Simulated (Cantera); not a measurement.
What does this Cantera script print?

```python
import numpy as np
import cantera as ct

gas = ct.Solution("gri30.yaml")
gas.TPX = 1123, 21000, {'CO': 1, 'H2': 1.2, 'CH4': 0.058, 'O2': 1.22, 'N2': 4.57}
reactor = ct.IdealGasReactor(gas, energy="on", clone=False)
net = ct.ReactorNet([reactor])
net.rtol, net.atol = 1e-08, 1e-16
show = ['CO', 'H2', 'CH4', 'CO2', 'CH3', 'CH2O', 'H2O2']
times = np.geomspace(2e-06, 2, 13)

steps = ct.SolutionArray(gas, extra=["t"])
rows = []
print(f"{'t/s':>10s}{'T/K':>9s}{'P/Pa':>11s}" + "".join(f"{s:>11s}" for s in show))
for t in times:
    while net.time < t:
        t_next = net.step()
        steps.append(gas.state, t=t_next)
    rows.append([np.interp(t, steps.t, y) for y in (steps.T, steps.P, *steps(*show).X.T)])
    print(f"{t:10.3e}{rows[-1][0]:9.1f}{rows[-1][1]:11.4g}" + "".join(f"{x:11.3e}" for x in rows[-1][2:]))
rate = np.gradient(steps.T, steps.t)
print("integrator steps:", len(steps.t))
if steps.T.max() > steps.T[0] + 200:
    print(f"time of steepest temperature rise: {steps.t[rate.argmax()]:.4e} s")
gas.TPX = 1123, 21000, {'CO': 1, 'H2': 1.2, 'CH4': 0.058, 'O2': 1.22, 'N2': 4.57}
gas.equilibrate("UV")
print(f"equilibrium (UV): T = {gas.T:.1f} K  " + "  ".join(f"{s} {gas[s].X[0]:.3e}" for s in show))
```

Result:

```
       t/s      T/K       P/Pa         CO         H2        CH4        CO2        CH3       CH2O       H2O2
 2.000e-06   1123.0    2.1e+04  1.243e-01  1.491e-01  7.207e-03  1.065e-10  7.094e-12  5.646e-16  1.393e-14
 6.325e-06   1123.0    2.1e+04  1.243e-01  1.491e-01  7.207e-03  3.487e-10  4.310e-11  9.733e-15  1.396e-13
 2.000e-05   1123.0    2.1e+04  1.243e-01  1.491e-01  7.207e-03  1.260e-09  3.916e-10  2.513e-13  1.426e-12
 6.325e-05   1123.0    2.1e+04  1.243e-01  1.491e-01  7.207e-03  7.715e-09  7.304e-09  1.171e-11  1.679e-11
 2.000e-04   1123.0    2.1e+04  1.243e-01  1.491e-01  7.204e-03  1.957e-06  3.113e-06  1.995e-08  2.462e-09
 6.325e-04   2129.4  3.818e+04  7.454e-02  2.661e-02  1.854e-16  6.257e-02  3.270e-15  1.233e-10  1.245e-07
 2.000e-03   2712.1  4.675e+04  6.668e-02  1.827e-02  6.687e-16  7.595e-02  7.715e-15  2.217e-10  1.838e-07
 6.325e-03   2712.6   4.67e+04  6.661e-02  1.832e-02  7.542e-16  7.619e-02  8.320e-15  2.286e-10  1.817e-07
 2.000e-02   2710.5  4.665e+04  6.667e-02  1.838e-02  7.676e-16  7.616e-02  8.385e-15  2.295e-10  1.791e-07
 6.325e-02   2710.5  4.665e+04  6.667e-02  1.838e-02  7.677e-16  7.616e-02  8.385e-15  2.295e-10  1.791e-07
 2.000e-01   2710.5  4.665e+04  6.667e-02  1.838e-02  7.677e-16  7.616e-02  8.385e-15  2.295e-10  1.791e-07
 6.325e-01   2710.5  4.665e+04  6.667e-02  1.838e-02  7.677e-16  7.616e-02  8.385e-15  2.295e-10  1.791e-07
 2.000e+00   2710.5  4.665e+04  6.667e-02  1.838e-02  7.677e-16  7.616e-02  8.385e-15  2.295e-10  1.791e-07
integrator steps: 1504
time of steepest temperature rise: 3.8307e-04 s
equilibrium (UV): T = 2710.5 K  CO 6.667e-02  H2 1.838e-02  CH4 1.039e-15  CO2 7.616e-02  CH3 1.135e-14  CH2O 2.295e-10  H2O2 1.791e-07
```

Cantera simulation using GRI-Mech 3.0 (53 species, 325 reactions); the numbers are that mechanism's predictions, not measurements.
